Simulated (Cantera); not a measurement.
An adiabatic, constant-volume homogeneous reactor starts with C₂H₄ : O₂ : N₂ = 1 : 3.66 : 13.8 (molar parts), at 1750 K and 0.987 atm. Integrator tolerance rtol = 1e-08.

Cantera simulation using GRI-Mech 3.0 (53 species, 325 reactions); the numbers are that mechanism's predictions, not measurements. GRI-Mech 3.0 was tuned for natural gas; its chemistry of ethylene as a main component is partial and can be far from experiment.

Problem. What does this change do: C2H4 1 to 1.5 parts?

Solution. 
```json
[
 {"quantity": "time of steepest temperature rise", "before": "14.7 µs", "after": "13.3 µs"},
 {"quantity": "temperature at 1.00 s", "before": "2976 K", "after": "3102 K"},
 {"quantity": "equilibrium temperature", "before": "2976 K", "after": "3102 K"},
 {"quantity": "x(C₂H₄) at 1.00 s", "before": "<1e-12 (gas-phase equilibrium <1e-12)", "after": "<1e-12 (gas-phase equilibrium <1e-12)"},
 {"quantity": "x(O₂) at 1.00 s", "before": "0.0441 (gas-phase equilibrium 0.0441)", "after": "0.0148 (gas-phase equilibrium 0.0148)"},
 {"quantity": "x(HO₂) at 1.00 s", "before": "1.25e-5 (gas-phase equilibrium 1.25e-5)", "after": "7.54e-6 (gas-phase equilibrium 7.54e-6)"},
 {"quantity": "x(C₂H₆) at 1.00 s", "before": "<1e-12 (gas-phase equilibrium <1e-12)", "after": "<1e-12 (gas-phase equilibrium <1e-12)"},
 {"quantity": "x(C₂H) at 1.00 s", "before": "<1e-12 (gas-phase equilibrium <1e-12)", "after": "<1e-12 (gas-phase equilibrium <1e-12)"},
 {"quantity": "x(CH₃) at 1.00 s", "before": "<1e-12 (gas-phase equilibrium <1e-12)", "after": "<1e-12 (gas-phase equilibrium <1e-12)"}
]
```
Above 3000 K some thermodynamic fits are extrapolated.

Problem. What does this change do: N2 13.8 to 29 parts?

Solution. 
| quantity | before | after |
|---|---|---|
| time of steepest temperature rise | 14.7 µs | 23.2 µs |
| temperature at 1.00 s | 2976 K | 2695 K |
| equilibrium temperature | 2976 K | 2695 K |
| x(C₂H₄) at 1.00 s | <1e-12 (gas-phase equilibrium <1e-12) | <1e-12 (gas-phase equilibrium <1e-12) |
| x(O₂) at 1.00 s | 0.0441 (gas-phase equilibrium 0.0441) | 0.0221 (gas-phase equilibrium 0.0221) |
| x(HO₂) at 1.00 s | 1.25e-5 (gas-phase equilibrium 1.25e-5) | 3.30e-6 (gas-phase equilibrium 3.30e-6) |
| x(C₂H₆) at 1.00 s | <1e-12 (gas-phase equilibrium <1e-12) | <1e-12 (gas-phase equilibrium <1e-12) |
| x(C₂H) at 1.00 s | <1e-12 (gas-phase equilibrium <1e-12) | <1e-12 (gas-phase equilibrium <1e-12) |
| x(CH₃) at 1.00 s | <1e-12 (gas-phase equilibrium <1e-12) | <1e-12 (gas-phase equilibrium <1e-12) |
